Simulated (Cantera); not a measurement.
An adiabatic, constant-pressure homogeneous reactor starts with CH4 : O2 : N2 = 1 : 2.08 : 12.1 (molar parts), at 1248 K and 760 Torr. Integrator tolerance rtol = 1e-08.

Cantera simulation using GRI-Mech 3.0 (53 species, 325 reactions); the numbers are that mechanism's predictions, not measurements.

Q: What does this change do: 0.11 parts H2 added?

A: 
```csv
quantity,before,after
time of steepest temperature rise,34.6 ms,13.5 ms
temperature at 2.00 s,2426 K,2441 K
equilibrium temperature,2426 K,2441 K
x(CH4) at 2.00 s,<1e-12 (gas-phase equilibrium <1e-12),<1e-12 (gas-phase equilibrium <1e-12)
x(O2) at 2.00 s,0.0102 (gas-phase equilibrium 0.0102),0.00834 (gas-phase equilibrium 0.00834)
x(CH2CO) at 2.00 s,<1e-12 (gas-phase equilibrium <1e-12),<1e-12 (gas-phase equilibrium <1e-12)
x(H2O2) at 2.00 s,7.39e-8 (gas-phase equilibrium 7.39e-8),7.20e-8 (gas-phase equilibrium 7.20e-8)
x(CH2O) at 2.00 s,2.56e-11 (gas-phase equilibrium 2.56e-11),3.65e-11 (gas-phase equilibrium 3.65e-11)
x(OH) at 2.00 s,0.00589 (gas-phase equilibrium 0.00589),0.00601 (gas-phase equilibrium 0.00601)
```

Q: What does this change do: 0.57 parts H2 added?

A: 
| quantity | before | after |
|---|---|---|
| time of steepest temperature rise | 34.6 ms | 2.12 ms |
| temperature at 2.00 s | 2426 K | 2478 K |
| equilibrium temperature | 2426 K | 2478 K |
| x(CH4) at 2.00 s | <1e-12 (gas-phase equilibrium <1e-12) | <1e-12 (gas-phase equilibrium <1e-12) |
| x(O2) at 2.00 s | 0.0102 (gas-phase equilibrium 0.0102) | 0.00314 (gas-phase equilibrium 0.00314) |
| x(CH2CO) at 2.00 s | <1e-12 (gas-phase equilibrium <1e-12) | <1e-12 (gas-phase equilibrium <1e-12) |
| x(H2O2) at 2.00 s | 7.39e-8 (gas-phase equilibrium 7.39e-8) | 5.48e-8 (gas-phase equilibrium 5.48e-8) |
| x(CH2O) at 2.00 s | 2.56e-11 (gas-phase equilibrium 2.56e-11) | 1.30e-10 (gas-phase equilibrium 1.30e-10) |
| x(OH) at 2.00 s | 0.00589 (gas-phase equilibrium 0.00589) | 0.00567 (gas-phase equilibrium 0.00567) |

Q: What does this change do: constant volume in place of constant pressure?

A: 
```tsv
quantity	before	after
time of steepest temperature rise	34.6 ms	33.1 ms
temperature at 2.00 s	2426 K	2621 K
equilibrium temperature	2426 K	2621 K
x(CH4) at 2.00 s	<1e-12 (gas-phase equilibrium <1e-12)	<1e-12 (gas-phase equilibrium <1e-12)
x(O2) at 2.00 s	0.0102 (gas-phase equilibrium 0.0102)	0.0124 (gas-phase equilibrium 0.0124)
x(CH2CO) at 2.00 s	<1e-12 (gas-phase equilibrium <1e-12)	<1e-12 (gas-phase equilibrium <1e-12)
x(H2O2) at 2.00 s	7.39e-8 (gas-phase equilibrium 7.39e-8)	1.72e-7 (gas-phase equilibrium 1.72e-7)
x(CH2O) at 2.00 s	2.56e-11 (gas-phase equilibrium 2.56e-11)	1.23e-10 (gas-phase equilibrium 1.23e-10)
x(OH) at 2.00 s	0.00589 (gas-phase equilibrium 0.00589)	0.00911 (gas-phase equilibrium 0.00911)
```
